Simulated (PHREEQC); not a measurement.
**Hard or scaling water**

Consider water at 17 °C with 0.019 mol SrCl2, 7.5e-06 mol CO2 and 0.0075 mol MgSO4 per kg of water. Closed to the air; pH follows from the charge balance.

Model: ion-association model, wateq4f.dat, run in PHREEQC.

Each row changes one thing in this solution. No solid was allowed to form.

```tsv
case	pH	ionic strength (mol/kgw)	Sr+2 (mol/kgw)	SO4-2 (mol/kgw)	SrSO4 (mol/kgw)	MgSO4 (mol/kgw)	SI of Celestite (SrSO4)	SI of Epsomite (MgSO4:7H2O)
as made	5.83	0.0742	0.0168	0.00429	0.00224	0.000963	+1.73	-3.09
CO2 left out	7.01	0.0742	0.0168	0.00429	0.00224	0.000963	+1.73	-3.09
SrCl2 from 0.019 to 0.095 mol/kgw	[?]	0.298	0.0912	0.00335	0.00380	0.000347	+1.98	[?]
temperature from 17 to 15 °C	5.83	0.0744	0.0168	0.00434	0.00222	0.000930	+1.74	[?]
temperature from 17 to 10 °C	[?]	0.0749	0.0168	0.00448	0.00217	0.000850	+1.77	[?]
```

Question: Complete the blanks.

Answer: 
- SrCl2 from 0.019 to 0.095 mol/kgw, pH: 5.77
- SrCl2 from 0.019 to 0.095 mol/kgw, SI of Epsomite (MgSO4:7H2O): -3.53
- temperature from 17 to 15 °C, SI of Epsomite (MgSO4:7H2O): -3.07
- temperature from 17 to 10 °C, pH: 5.85
- temperature from 17 to 10 °C, SI of Epsomite (MgSO4:7H2O): -3.01

Some of these states are supersaturated (in Celestite, for instance). Away from 25 °C the constants follow the database's enthalpies or fits; those with neither stay at their 25 °C values.
